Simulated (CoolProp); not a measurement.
The fluid at 358.57 K and 0.144 MPa expands adiabatically to 0.0114 MPa with isentropic efficiency 0.7. The same conditions are run with several fluids, on thermodynamics alone (safety and materials aside).

Model: reference Helmholtz-energy equation of state of each fluid (n-perfluorohexane: Gao 2022; diethyl ether: Thol 2014; isobutene: Lemmon 2005; n-pentane: Thol 2019; C2F6 (R116): Lemmon 2006), in CoolProp.

```csv
fluid,work (kJ/kg),final temperature (K),final density (kg/m³)
n-perfluorohexane,14.7,340.0,1.37
diethyl ether,64.7,319.2,0.320
isobutene,83.7,308.1,0.250
n-pentane,66.5,320.0,0.310
C2F6 (R116),34.9,315.8,0.600
```
